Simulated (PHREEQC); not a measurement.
Make-up at 25 °C: 50 mmol/kgw NaAsO2, 17 mmol/kgw H3PO4 and 0.21 mmol/kgw NaCl. Closed to the air; pH follows from the charge balance.

Equilibrium calculation in PHREEQC: ion-association model, wateq4f.dat.

Each row changes one thing in this solution. This is a speciation only: nothing precipitates in the calculation.

```tsv
case	pH	ionic strength (mol/kgw)	H3AsO3 (mol/kgw)	H2AsO3- (mol/kgw)	HPO4-2 (mol/kgw)	NaHPO4- (mol/kgw)	SI of Arsenolite (As2O3)
as made	8.73	0.0657	0.0338	0.0162	0.0161	0.000661	-1.55
diluted 10-fold with water	(withheld)	(withheld)	0.00337	0.00163	0.00166	1.15e-5	(withheld)
NaCl replaced by ZnCl2 at the same molality	8.72	0.0657	0.0340	0.0160	0.0161	0.000658	-1.54
0.0019 mol/kgw Cs2SO4 added	8.73	0.0710	0.0338	0.0162	0.0161	0.000644	-1.55
0.0092 mol/kgw HI added	8.29	0.0653	0.0425	0.00747	0.0157	0.000646	-1.35
NaCl replaced by NaHF2 at the same molality	8.72	(withheld)	0.0340	0.0160	0.0161	0.000661	-1.54
NaCl from 0.00021 to 0.000231 mol/kgw	8.73	0.0657	0.0338	0.0162	0.0161	0.000661	-1.55
NaCl from 0.00021 to 2.1e-05 mol/kgw	8.73	0.0655	0.0338	0.0162	0.0161	0.000659	-1.55
temperature from 25 to 55 °C	8.30	0.0654	0.0335	0.0165	0.0158	0.000621	-2.04
```

Question: Some entries are withheld; supply them.

Answer: 
- diluted 10-fold with water, pH: 8.79
- diluted 10-fold with water, ionic strength (mol/kgw): 0.00667
- diluted 10-fold with water, SI of Arsenolite (As2O3): -3.56
- NaCl replaced by NaHF2 at the same molality, ionic strength (mol/kgw): 0.0656

Complexes and solids missing from the database can't appear. Some of these states are supersaturated (in Zn(OH)2-e, Zn3(PO4)2:4w, for instance). H3PO4, which wateq4f.dat lacks, is added to it with the constant of phreeqc.dat. Constants without temperature data keep their 25 °C values here.
